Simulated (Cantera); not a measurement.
Input: 1 mol C₂H₄, 0.89 mol O₂, 0.33 mol N₂, held at 3048 K and 7300 Pa.

Method: chemical equilibrium by Gibbs-energy minimisation in Cantera with the NASA 1993 tables (ideal gas, pure condensed phases). Candidate condensed phases: C, C₆H₆, C₇H₈, C₈H₁₈, H₂O; 136 gas species. Kinetics and transport are ignored.

Base state: CO 0.361, H 0.322, H₂ 0.228, N₂ 0.0564, HCN 0.0156, C₂H₂ (acetylene) 0.00651, HNC 0.00305, CN 0.00238 (mole fractions); condensed: gas only.

What changes in the equilibrium state with this change: pressure from 7300 Pa to 490 Pa?


```csv
species,before,after
H,0.322,0.575
CO,0.361,0.302
N₂,0.0564,0.0510
H₂,0.228,0.0485
HCN,0.0156,0.00396
C₄H₂,7.77e-5,1.86e-6
C₂H₂ (vinylidene),2.29e-5,1.63e-6
C₂H₂ (acetylene),0.00651,0.000465
C,0.000689,0.00594
CH₂,1.31e-5,1.61e-6
```

What changes in the equilibrium state with this change: temperature from 3048 K to 1673.15 K?


```csv
species,before,after
H₂,0.228,0.486
CO,0.361,0.433
N₂,0.0564,0.0800
H,0.322,0.000294
HCN,0.0156,0.000622
C₃,0.00179,<1e-9
C₂H,0.00170,<1e-9
C,0.000689,<1e-9
CN,0.00238,3.56e-9
C₂,0.000291,<1e-9
"C(graphite), mol",0,0.217
```
